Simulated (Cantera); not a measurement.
## Thermodynamics of silicon carbide growth, feed CH3SiCl3 + CH4 + H2 + C2H2

Feed: 1 mol CH3SiCl3, 2.2 mol CH4, a varied amount of H2, 0.42 mol C2H2, held at 3.15 Torr.

These are equilibrium values from Cantera (NASA tables, ideal gas, pure condensed phases), not measurements of a reactor. Candidate condensed phases: C, C6H6, C7H8, C8H18, Si, SiC; 109 gas species. The feed counts by its element totals alone. The tables' values for SiCl3 are old estimates. Kinetics and transport are ignored.

Question: Map the stable condensed phases over T = 1400, 1475, 1550, 1625, 1700, 1775, 1850, 1925, 2000, 2075, 2150, 2225 K and n(H2) in mol = 15, 22, 31, 45, 64, 91, 130, 180, 260.

Answer: 
```
T in K \ n(H2) in mol
          15  22  31  45  64  91 130 180 260
   2225    A   A   A   A   B   B   B   B   B
   2150    A   A   A   A   A   A   A   B   B
   2075    A   A   A   A   A   A   A   A   A
   2000    A   A   A   A   A   A   A   A   A
   1925    A   A   A   A   A   A   A   A   A
   1850    A   A   A   A   A   A   A   A   A
   1775    A   A   A   A   A   A   A   A   A
   1700    A   A   A   A   A   A   A   A   A
   1625    A   A   A   A   A   A   A   A   A
   1550    A   A   A   A   A   A   A   A   A
   1475    A   A   A   A   A   A   A   A   A
   1400    A   A   A   A   A   A   A   A   A
```
A: C + SiC; B: C.
